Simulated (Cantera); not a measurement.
A closed system holds: 1 mol Ti(NMe2)4, 120 mol H2, 0.16 mol C3H8, at 10.5 Torr.

Equilibrium computed with Cantera from the NASA thermochemical tables; the gas is ideal and each condensed phase is pure. Candidate condensed phases: C, C6H6, C7H8, C8H18, Ti, TiC, TiN; 93 gas species. The feed counts by its element totals alone. TiN: taken at fixed stoichiometry. Rates play no part.

At 927 °C, list the 3 most abundant gas species with their mole fractions, and the condensed phases.

H2 0.989, N2 0.0112, CH4 0.000216. Condensed: C(graphite) + TiN(s).
